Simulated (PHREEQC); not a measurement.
Part of a PHREEQC output (ion-association model, phreeqc.dat) (species under 1e-09 mol/kgw left out):

```
Initial solution 1.

-----------------------------Solution composition------------------------------

	Elements           Molality       Moles

	Li                3.200e-02   3.200e-02
	Na                8.600e-03   8.600e-03
	S(6)              2.003e-01   2.003e-01

----------------------------Description of solution----------------------------

                                       pH  =   0.813      Charge balance
                                       pe  =   4.000
    Specific Conductance (µS/cm,  20°C)  = 56190
                        Density (g/cm³)  =   1.01099
                               Volume (L)  =   1.00894
                        Activity of water  =   0.993
                 Ionic strength (mol/kgw)  =   2.686e-01
                       Mass of water (kg)  =   1.000e+00
                 Total alkalinity (eq/kg)  =  -3.600e-01
                       Temperature (°C)  =  20.00
                  Electrical balance (eq)  =   1.480e-09
 Percent error, 100*(Cat-|An|)/(Cat+|An|)  =   0.00
                               Iterations  =   8
                                  Total H  = 1.113724e+02
                                  Total O  = 5.630742e+01

----------------------------Distribution of species----------------------------

                                               Log       Log       Log    mole V
   Species          Molality    Activity  Molality  Activity     Gamma  cm³/mol

   H+              1.955e-01   1.540e-01    -0.709    -0.813    -0.104      0.00
   H2O             5.551e+01   9.926e-01     1.744    -0.003     0.000     18.05
Li            3.200e-02
   Li+             3.075e-02   2.281e-02    -1.512    -1.642    -0.130     -0.84
   LiSO4-          1.246e-03   8.989e-04    -2.905    -3.046    -0.142     (0)
Na            8.600e-03
   Na+             8.236e-03   6.066e-03    -2.084    -2.217    -0.133     -1.11
   NaSO4-          3.641e-04   2.658e-04    -3.439    -3.575    -0.137     18.29
S(6)          2.003e-01
   HSO4-           1.645e-01   1.214e-01    -0.784    -0.916    -0.132     40.33
   SO4-2           3.415e-02   9.029e-03    -1.467    -2.044    -0.578     15.55
   LiSO4-          1.246e-03   8.989e-04    -2.905    -3.046    -0.142     (0)
   NaSO4-          3.641e-04   2.658e-04    -3.439    -3.575    -0.137     18.29

------------------------------Saturation indices-------------------------------

  Phase               SI** log IAP   log K(293 K,   1 atm)

  H2(g)            -9.67    -12.75   -3.09  H2
  H2O(g)           -1.64     -0.00    1.63  H2O
  O2(g)           -65.67    -68.52   -2.85  O2

**For a gas, SI = log10(fugacity). Fugacity = pressure * phi / 1 atm.
  For ideal gases, phi = 1.
```

What share of the Na does its main species hold, and what mean charge does dissolved Na carry?

Na+ holds 96 % of the Na; over all its species the charge per Na is 0.92.

This is a speciation only: nothing precipitates in the calculation. Rows of some solids may be left out of the saturation table. The pe isn't typed and stays at its default of 4, so the indices of metals, sulfur and redox gases mean little.
